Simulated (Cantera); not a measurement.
A Cantera script and its output.

```python
import numpy as np
import cantera as ct

gas = ct.Solution("gri30.yaml")


def delay(T, t_max=10):
    gas.TPX = T, 500000, {'C2H4': 1, 'O2': 1.4, 'N2': 9.4}
    reactor = ct.IdealGasReactor(gas, clone=False)
    net = ct.ReactorNet([reactor])
    net.rtol, net.atol = 1e-8, 1e-16
    while net.time < t_max:
        t_old, T_old = net.time, reactor.T
        net.step()
        if reactor.T > T + 400:  # ignition: a rise of 400 K
            return t_old + (T + 400 - T_old) / (reactor.T - T_old) * (net.time - t_old)
    return np.nan


taus = []
for T in [1075, 1150, 1225, 1300, 1375, 1450, 1525, 1600]:
    taus.append(delay(T))
    print(f"T0 = {T:6g} K   tau = {taus[-1]:.4e} s")
```

It prints:

```
T0 =   1075 K   tau = 3.1666e-02 s
T0 =   1150 K   tau = 4.0632e-03 s
T0 =   1225 K   tau = 5.1209e-04 s
T0 =   1300 K   tau = 8.9471e-05 s
T0 =   1375 K   tau = 2.5516e-05 s
T0 =   1450 K   tau = 1.2454e-05 s
T0 =   1525 K   tau = 7.8178e-06 s
T0 =   1600 K   tau = 5.5462e-06 s
```

Model: GRI-Mech 3.0 (53 species, 325 reactions), integrated in Cantera. GRI-Mech 3.0 was tuned for natural gas; its chemistry of ethylene as a main component is partial and can be far from experiment.
